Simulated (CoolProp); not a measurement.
A single-stage vapour-compression cycle with isopentane: evaporating at 304.15 K (dew point), condensing at 328.15 K (bubble point), superheat 0 K, subcooling 2 K, compressor efficiency 0.9, no pressure losses. Each further row changes one setting.

The numbers come from the reference Helmholtz-energy equation of state, Lemmon 2006 in CoolProp. It is a short technical equation, of lower accuracy than the large ones.

```
case                              cooling COP  pressure ratio  discharge temperature (K)  refrigerating effect (kJ/kg)  volumetric capacity (kJ/m³)
--------------------------------  -----------  --------------  -------------------------  ----------------------------  ---------------------------
as stated                                10.4            2.10                      328.2                           289                          977
evaporating temperature 309.15 K         13.7            1.78                      328.2                           [?]                         1170
condensing temperature 323.15 K          13.5            1.82                      323.1                           301                         1020
subcooling 7 K                           10.9            2.10                      328.2                           301                         1020
superheat 10 K                            [?]            2.10                      333.1                           [?]                          [?]
compressor efficiency 0.8                9.26            2.10                      328.2                           289                          977
```

**Question.** Complete the blanks.

**Answer.** 
- evaporating temperature 309.15 K, refrigerating effect (kJ/kg): 296
- superheat 10 K, cooling COP: 10.6
- superheat 10 K, refrigerating effect (kJ/kg): 306
- superheat 10 K, volumetric capacity (kJ/m³): 997

The compression ends wet for: as stated; evaporating temperature 309.15 K; condensing temperature 323.15 K; subcooling 7 K; compressor efficiency 0.8.
